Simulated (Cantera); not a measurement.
Input: 1 mol Ti, 0.22 mol NH3, 6.1 mol N2, held at 1 atm.

Equilibrium computed with Cantera from the NASA thermochemical tables; the gas is ideal and each condensed phase is pure. Candidate condensed phases: Ti, TiN; 10 gas species. TiN: taken at fixed stoichiometry. Equilibrium is a limit: real reactors are often held back by kinetics, nucleation or transport. All values below are at 1425 K.

Base state: N2 0.945, H2 0.0546 (mole fractions); condensed: TiN(s).

Task: What changes in the equilibrium state with this change: NH3 from 0.22 to 9.7 mol?

Result: 
```
species       before    after
-----------  -------  -------
H2            0.0546    0.582
N2             0.945    0.418
NH3          9.88e-7  2.28e-5
TiN(s), mol     1.00     1.00
```
